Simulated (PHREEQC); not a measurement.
Part of a PHREEQC output (ion-association model with the Davies equation for every ion, wateq4f.dat) (species under 1e-09 mol/kgw left out):

```
Initial solution 1.

-----------------------------Solution composition------------------------------

	Elements           Molality       Moles

	Cl                6.042e-02   6.042e-02
	Mn(2)             7.100e-04   7.100e-04
	Na                5.590e-01   5.590e-01
	S(-2)             2.500e-01   2.500e-01

----------------------------Description of solution----------------------------

                                       pH  =  12.815      Charge balance
                                       pe  =   4.000
                        Activity of water  =   0.984
                 Ionic strength (mol/kgw)  =   7.215e-01
                       Mass of water (kg)  =   1.000e+00
                 Total alkalinity (eq/kg)  =   5.000e-01
                       Temperature (°C)  =  25.00
                  Electrical balance (eq)  =  -5.551e-16
 Percent error, 100*(Cat-|An|)/(Cat+|An|)  =  -0.00
                               Iterations  =  10
                                  Total H  = 1.111876e+02
                                  Total O  = 5.559379e+01

----------------------------Distribution of species----------------------------

                                               Log       Log       Log    mole V
   Species          Molality    Activity  Molality  Activity     Gamma  cm³/mol

   OH-             8.550e-02   6.428e-02    -1.068    -1.192    -0.124     (0)
   H2O             5.551e+01   9.838e-01     1.744    -0.007     0.000     18.07
Cl            6.042e-02
   Cl-             6.042e-02   4.543e-02    -1.219    -1.343    -0.124     (0)
   MnCl+           3.011e-08   2.264e-08    -7.521    -7.645    -0.124     (0)
Mn(2)         7.100e-04
   Mn(OH)3-        6.827e-04   5.133e-04    -3.166    -3.290    -0.124     (0)
   MnOH+           2.685e-05   2.019e-05    -4.571    -4.695    -0.124     (0)
   Mn+2            3.828e-07   1.223e-07    -6.417    -6.912    -0.495     (0)
   MnCl+           3.011e-08   2.264e-08    -7.521    -7.645    -0.124     (0)
Na            5.590e-01
   Na+             5.590e-01   4.203e-01    -0.253    -0.376    -0.124     (0)
S(-2)         2.500e-01
   S-2             1.624e-01   5.191e-02    -0.789    -1.285    -0.495     (0)
   HS-             8.757e-02   6.584e-02    -1.058    -1.181    -0.124     (0)
   H2S             7.470e-08   8.820e-08    -7.127    -7.055     0.072     (0)

------------------------------Saturation indices-------------------------------

  Phase               SI** log IAP   log K(298 K,   1 atm)

  Birnessite        8.73     52.33   43.60  MnO2
  H2(g)           -33.63    -36.78   -3.15  H2
  H2O(g)           -1.52     -0.01    1.51  H2O
  H2S(g)           -6.06     -7.05   -1.00  H2S
  Halite           -3.30     -1.72    1.58  NaCl
  Hausmannite      28.72     89.75   61.03  Mn3O4
  Manganite        10.18     35.52   25.34  MnOOH
  MnCl2:4H2O      -12.34     -9.63    2.71  MnCl2:4H2O
  MnS(Green)        0.92      4.72    3.80  MnS
  Nsutite           9.77     52.33   42.56  MnO2
  O2(g)           -15.94    -18.84   -2.89  O2
  Pyrochroite       3.50     18.70   15.20  Mn(OH)2
  Pyrolusite       10.95     52.33   41.38  MnO2
  Sulfur           21.74      6.72  -15.03  S

**For a gas, SI = log10(fugacity). Fugacity = pressure * phi / 1 atm.
  For ideal gases, phi = 1.
```

Question: What share of the Mn does its main species hold, and what mean charge does dissolved Mn carry?

Answer: Mn(OH)3- holds 96 % of the Mn; over all its species the charge per Mn is -0.92.

Precipitation was switched off in this run. Examples of supersaturated solids here: Pyrochroite, MnS(Green). Others may be too. Caution: at this ionic strength the ion-association model is outside its range; a Pitzer model would be the better tool where its parameters exist. With this much S-2 the pH rests on the database's HS-/S-2 constant; if that pK is higher, the solution is more alkaline. The database's pK near 12.9 for HS-/S-2 is now thought far too low, so its S-2 is overstated. The polysulfide entries of wateq4f.dat were taken out for this run. Rows of some solids may be left out of the saturation table. The pe isn't typed and stays at its default of 4, so the indices of metals, sulfur and redox gases mean little.
